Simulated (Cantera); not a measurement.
An adiabatic, constant-volume homogeneous reactor starts with C₂H₄ : O₂ : N₂ = 1 : 1.88 : 7.05 (molar parts), at 1375 K and 22.0 bar. Integrator tolerance rtol = 1e-08.

Detailed kinetics in Cantera: GRI-Mech 3.0 (53 species, 325 reactions). GRI-Mech 3.0 was tuned for natural gas; its chemistry of ethylene as a main component is partial and can be far from experiment. The pressure lies above the range GRI-Mech 3.0 was tuned for (to about 10 atm). Above 3000 K some thermodynamic fits are extrapolated.

Question: What does this change do: initial temperature 1375 to 1300 K?

Answer: 
```csv
quantity,before,after
time of steepest temperature rise,26.3 µs,0.111 ms
temperature at 10.0 s,3291 K,3251 K
equilibrium temperature,3291 K,3251 K
x(C₂H₄) at 10.0 s,<1e-12 (gas-phase equilibrium <1e-12),<1e-12 (gas-phase equilibrium <1e-12)
x(O₂) at 10.0 s,0.000694 (gas-phase equilibrium 0.000694),0.000547 (gas-phase equilibrium 0.000547)
x(H₂O₂) at 10.0 s,5.74e-7 (gas-phase equilibrium 5.74e-7),5.02e-7 (gas-phase equilibrium 5.02e-7)
x(H₂O) at 10.0 s,0.109 (gas-phase equilibrium 0.109),0.111 (gas-phase equilibrium 0.111)
x(CH₂O) at 10.0 s,2.10e-7 (gas-phase equilibrium 2.10e-7),2.17e-7 (gas-phase equilibrium 2.17e-7)
x(CH₄) at 10.0 s,2.86e-10 (gas-phase equilibrium 3.24e-10),3.34e-10 (gas-phase equilibrium 3.77e-10)
x(HO₂) at 10.0 s,2.74e-6 (gas-phase equilibrium 2.74e-6),2.20e-6 (gas-phase equilibrium 2.20e-6)
```

Question: What does this change do: C2H4 1 to 0.52 parts?

Answer: 
```json
[
 {"quantity": "time of steepest temperature rise", "before": "26.3 µs", "after": "31.8 µs"},
 {"quantity": "temperature at 10.0 s", "before": "3291 K", "after": "3134 K"},
 {"quantity": "equilibrium temperature", "before": "3291 K", "after": "3134 K"},
 {"quantity": "x(C₂H₄) at 10.0 s", "before": "<1e-12 (gas-phase equilibrium <1e-12)", "after": "<1e-12 (gas-phase equilibrium <1e-12)"},
 {"quantity": "x(O₂) at 10.0 s", "before": "0.000694 (gas-phase equilibrium 0.000694)", "after": "0.0342 (gas-phase equilibrium 0.0342)"},
 {"quantity": "x(H₂O₂) at 10.0 s", "before": "5.74e-7 (gas-phase equilibrium 5.74e-7)", "after": "2.60e-6 (gas-phase equilibrium 2.60e-6)"},
 {"quantity": "x(H₂O) at 10.0 s", "before": "0.109 (gas-phase equilibrium 0.109)", "after": "0.0931 (gas-phase equilibrium 0.0931)"},
 {"quantity": "x(CH₂O) at 10.0 s", "before": "2.10e-7 (gas-phase equilibrium 2.10e-7)", "after": "3.14e-9 (gas-phase equilibrium 3.14e-9)"},
 {"quantity": "x(CH₄) at 10.0 s", "before": "2.86e-10 (gas-phase equilibrium 3.24e-10)", "after": "<1e-12 (gas-phase equilibrium <1e-12)"},
 {"quantity": "x(HO₂) at 10.0 s", "before": "2.74e-6 (gas-phase equilibrium 2.74e-6)", "after": "3.54e-5 (gas-phase equilibrium 3.54e-5)"}
]
```

Question: What does this change do: pressure from 22.0 bar to 1.80 bar?

Answer: 
```csv
quantity,before,after
time of steepest temperature rise,26.3 µs,36.7 µs
temperature at 10.0 s,3291 K,3088 K
equilibrium temperature,3291 K,3088 K
x(C₂H₄) at 10.0 s,<1e-12 (gas-phase equilibrium <1e-12),<1e-12 (gas-phase equilibrium <1e-12)
x(O₂) at 10.0 s,0.000694 (gas-phase equilibrium 0.000694),0.00210 (gas-phase equilibrium 0.00210)
x(H₂O₂) at 10.0 s,5.74e-7 (gas-phase equilibrium 5.74e-7),1.90e-7 (gas-phase equilibrium 1.90e-7)
x(H₂O) at 10.0 s,0.109 (gas-phase equilibrium 0.109),0.0979 (gas-phase equilibrium 0.0979)
x(CH₂O) at 10.0 s,2.10e-7 (gas-phase equilibrium 2.10e-7),1.62e-8 (gas-phase equilibrium 1.63e-8)
x(CH₄) at 10.0 s,2.86e-10 (gas-phase equilibrium 3.24e-10),3.05e-12 (gas-phase equilibrium 3.61e-12)
x(HO₂) at 10.0 s,2.74e-6 (gas-phase equilibrium 2.74e-6),2.27e-6 (gas-phase equilibrium 2.27e-6)
```
